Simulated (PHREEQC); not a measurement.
PHREEQC input (ion-association model, phreeqc.dat):

```
SOLUTION 1
  temp 15
  pressure 300
  units mmol/kgw
  pH 7 charge
  Sr 3.1
  N(5) 4.5
  Li 4.5
END
```

Output (species under 1e-12 mol/kgw left out):

```
Initial solution 1.

-----------------------------Solution composition------------------------------

	Elements           Molality       Moles

	Li                4.500e-03   4.500e-03
	N(5)              4.500e-03   4.500e-03
	Sr                3.100e-03   3.100e-03

----------------------------Description of solution----------------------------

                                       pH  =  11.965      Charge balance
                                       pe  =   4.000
    Specific Conductance (µS/cm,  15°C)  = 1487
                        Density (g/cm³)  =   1.01346
                               Volume (L)  =   0.98739
                        Activity of water  =   1.000
                 Ionic strength (mol/kgw)  =   1.359e-02
                       Mass of water (kg)  =   1.000e+00
                 Total alkalinity (eq/kg)  =   6.200e-03
                       Temperature (°C)  =  15.00
                           Pressure (atm)  = 300.00
                  Electrical balance (eq)  =   8.033e-13
 Percent error, 100*(Cat-|An|)/(Cat+|An|)  =   0.00
                               Iterations  =   6
                                  Total H  = 1.110186e+02
                                  Total O  = 5.552592e+01

----------------------------Distribution of species----------------------------

                                               Log       Log       Log    mole V
   Species          Molality    Activity  Molality  Activity     Gamma  cm³/mol

   OH-             6.094e-03   5.420e-03    -2.215    -2.266    -0.051     -2.64
   H+              1.196e-12   1.083e-12   -11.922   -11.965    -0.043      0.00
   H2O             5.551e+01   9.997e-01     1.744    -0.000     0.000     17.79
Li            4.500e-03
   Li+             4.500e-03   4.039e-03    -2.347    -2.394    -0.047     -0.19
N(5)          4.500e-03
   NO3-            4.500e-03   3.994e-03    -2.347    -2.399    -0.052     28.21
Sr            3.100e-03
   Sr+2            2.994e-03   1.931e-03    -2.524    -2.714    -0.191    -14.85
   SrOH+           1.060e-04   9.482e-05    -3.975    -4.023    -0.048     (0)

------------------------------Saturation indices-------------------------------

  Phase               SI** log IAP   log K(288 K, 300 atm)

  H2(g)           -31.96    -35.19   -3.23  H2
  H2O(g)           -1.67     -0.00    1.67  H2O
  O2(g)           -22.64    -25.61   -2.97  O2

**For a gas, SI = log10(fugacity). Fugacity = pressure * phi / 1 atm.
  For ideal gases, phi = 1.
```

Precipitation was switched off in this run. Under pressure, the constants of complexes without a molar volume in the database are unreliable. Rows of some solids may be left out of the saturation table. The pe isn't typed and stays at its default of 4, so the indices of metals, sulfur and redox gases mean little. Solids whose constants lack an enthalpy keep their 25 °C log K in the table. Solids without a molar volume get a wrong pressure term in the table.
